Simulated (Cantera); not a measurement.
**Al(CH3)3 + H2O + N2 (aluminium nitride and oxide growth)**

Charge: 1 mol Al(CH3)3, a varied amount of H2O, 6.2 mol N2, equilibrated at 6600 Pa.

Method: chemical equilibrium by Gibbs-energy minimisation in Cantera with the NASA 1993 tables (ideal gas, pure condensed phases). Candidate condensed phases: Al, AlN, Al2O3, C, C6H6, C7H8, C8H18, H2O; 148 gas species. The feed counts by its element totals alone. Mutual solubility and eutectic melting of coexisting phases are not modelled. Condensed phases not in the tables: aluminium oxynitride. Kinetics and transport are ignored.

Stable condensed phases:

```
T in K \ n(H2O) in mol
         0.27 0.42 0.64 0.99  1.5  2.4  3.7
   1875     A    A    A    A    A    A    B
   1775     A    A    A    A    A    A    B
   1675     A    A    A    A    A    A    B
   1575     A    A    A    A    A    C    C
   1475     A    A    C    C    C    D    D
   1375     C    C    C    C    C    D    D
   1275     C    C    C    C    C    D    D
   1175     C    C    C    C    C    D    D
   1075     C    C    C    C    C    D    D
```

A: AlN + C; B: AlN + Al2O3; C: AlN + Al2O3 + C; D: Al2O3 + C.
